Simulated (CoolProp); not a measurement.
The fluid at 330.76 K and 1.94 MPa flows at 0.41 m/s in a round tube of 100 mm bore and 1.5 µm roughness, fully developed (64/Re and Nu = 3.66 if laminar; Colebrook and Gnielinski if turbulent). The same conditions are run with several fluids, on thermodynamics alone (safety and materials aside).

Model: reference Helmholtz-energy equation of state of each fluid (propylene: Lemmon 2013; R13: Platzer 1990; C2F6 (R116): Lemmon 2006; CH2F2 (R32): Tillner-Roth 1997; CHF3 (R23): Penoncello 2003), in CoolProp. The equations of Platzer and Polt are older, rougher fits.

```
fluid        Reynolds number  Darcy friction factor  pressure drop (Pa/m)  heat-transfer coefficient (W/(m² K))  mass flow (kg/h)
-----------  ---------------  ---------------------  --------------------  ------------------------------------  ----------------
propylene             153000                 0.0166                 0.548                                  75.7                 …
R13                   212000                 0.0156                  1.12                                     …               987
C2F6 (R116)                …                      …                  1.43                                  84.7              1330
CH2F2 (R32)                …                 0.0174                 0.654                                  50.2               520
CHF3 (R23)                 …                 0.0170                 0.791                                  46.0               642
```

### Question
Some entries are withheld; supply them.

### Answer

- propylene, mass flow (kg/h): 456
- R13, heat-transfer coefficient (W/(m² K)): 57.1
- C2F6 (R116), Reynolds number: 280000
- C2F6 (R116), Darcy friction factor: 0.0148
- CH2F2 (R32), Reynolds number: 122000
- CHF3 (R23), Reynolds number: 136000

Transport values come from each fluid's own correlations; those of propylene, R13, C2F6 (R116), CH2F2 (R32) are estimates that may be off by 10 % or more.
